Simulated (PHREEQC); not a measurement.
Part of a PHREEQC output (ion-association model, wateq4f.dat) (species under 1e-09 mol/kgw left out):

```
Initial solution 1.

-----------------------------Solution composition------------------------------

	Elements           Molality       Moles

	B                 3.600e-03   3.600e-03
	Cl                2.900e-06   2.900e-06
	Cu(2)             1.800e-03   1.800e-03
	F                 1.440e-02   1.440e-02
	K                 2.900e-06   2.900e-06
	N(5)              4.600e-07   4.600e-07

----------------------------Description of solution----------------------------

                                       pH  =   3.043      Charge balance
                                       pe  =   4.000
                        Activity of water  =   1.000
                 Ionic strength (mol/kgw)  =   6.279e-03
                       Mass of water (kg)  =   1.000e+00
                 Total alkalinity (eq/kg)  =  -1.080e-02
                       Temperature (°C)  =  35.00
                  Electrical balance (eq)  =  -1.793e-11
 Percent error, 100*(Cat-|An|)/(Cat+|An|)  =  -0.00
                               Iterations  =  12
                                  Total H  = 1.110206e+02
                                  Total O  = 5.551031e+01

----------------------------Distribution of species----------------------------

                                               Log       Log       Log    mole V
   Species          Molality    Activity  Molality  Activity     Gamma  cm³/mol

   H+              9.784e-04   9.062e-04    -3.009    -3.043    -0.033      0.00
   H2O             5.551e+01   9.998e-01     1.744    -0.000     0.000     18.12
B             3.600e-03
   BF4-            1.980e-03   1.812e-03    -2.703    -2.742    -0.039     (0)
   H3BO3           1.143e-03   1.145e-03    -2.942    -2.941     0.001     (0)
   BF3OH-          2.898e-04   2.651e-04    -3.538    -3.577    -0.039     (0)
   BF2(OH)2-       1.857e-04   1.699e-04    -3.731    -3.770    -0.039     (0)
   BF(OH)3-        1.033e-06   9.453e-07    -5.986    -6.024    -0.039     (0)
Cl            2.900e-06
   Cl-             2.884e-06   2.645e-06    -5.540    -5.578    -0.038     (0)
   CuCl+           1.570e-08   1.441e-08    -7.804    -7.841    -0.037     (0)
Cu(2)         1.800e-03
   Cu+2            1.749e-03   1.260e-03    -2.757    -2.900    -0.142     (0)
   CuF+            5.117e-05   4.698e-05    -4.291    -4.328    -0.037     (0)
   CuCl+           1.570e-08   1.441e-08    -7.804    -7.841    -0.037     (0)
   CuOH+           1.515e-08   1.391e-08    -7.820    -7.857    -0.037     (0)
F             1.440e-02
   HF              3.056e-03   3.061e-03    -2.515    -2.514     0.001     (0)
   F-              2.044e-03   1.874e-03    -2.689    -2.727    -0.038     (0)
   BF4-            1.980e-03   1.812e-03    -2.703    -2.742    -0.039     (0)
   BF3OH-          2.898e-04   2.651e-04    -3.538    -3.577    -0.039     (0)
   BF2(OH)2-       1.857e-04   1.699e-04    -3.731    -3.770    -0.039     (0)
   CuF+            5.117e-05   4.698e-05    -4.291    -4.328    -0.037     (0)
   HF2-            2.564e-05   2.350e-05    -4.591    -4.629    -0.038     (0)
   H2F2            1.689e-05   1.691e-05    -4.772    -4.772     0.001     (0)
   BF(OH)3-        1.033e-06   9.453e-07    -5.986    -6.024    -0.039     (0)
K             2.900e-06
   K+              2.900e-06   2.660e-06    -5.538    -5.575    -0.038     (0)
N(5)          4.600e-07
   NO3-            4.600e-07   4.213e-07    -6.337    -6.375    -0.038     (0)

------------------------------Saturation indices-------------------------------

  Phase               SI** log IAP   log K(308 K,   1 atm)

  Atacamite        -9.14     -2.25    6.90  Cu2(OH)3Cl
  Cu(OH)2          -5.09      3.19    8.28  Cu(OH)2
  Cu2(OH)3NO3     -11.87     -3.05    8.83  Cu2(OH)3NO3
  CuF2             -7.42     -8.35   -0.94  CuF2
  CuF2:2H2O        -3.72     -8.35   -4.64  CuF2:2H2O
  H2(g)           -14.09    -17.28   -3.19  H2
  H2O(g)           -1.26     -0.00    1.26  H2O
  Melanothallite  -17.49    -14.05    3.44  CuCl2
  O2(g)           -51.75    -54.70   -2.96  O2
  Tenorite         -4.07      3.19    7.26  CuO

**For a gas, SI = log10(fugacity). Fugacity = pressure * phi / 1 atm.
  For ideal gases, phi = 1.
```

**Question.** What share of the B does its main species hold, and what mean charge does dissolved B carry?

**Answer.** BF4- holds 55 % of the B; over all its species the charge per B is -0.68.

This is a speciation only: nothing precipitates in the calculation. Real BF4- forms and hydrolyses slowly; the run takes it at equilibrium. Rows of some solids may be left out of the saturation table. The pe isn't typed and stays at its default of 4, so the indices of metals, sulfur and redox gases mean little. Solids whose constants lack an enthalpy keep their 25 °C log K in the table.
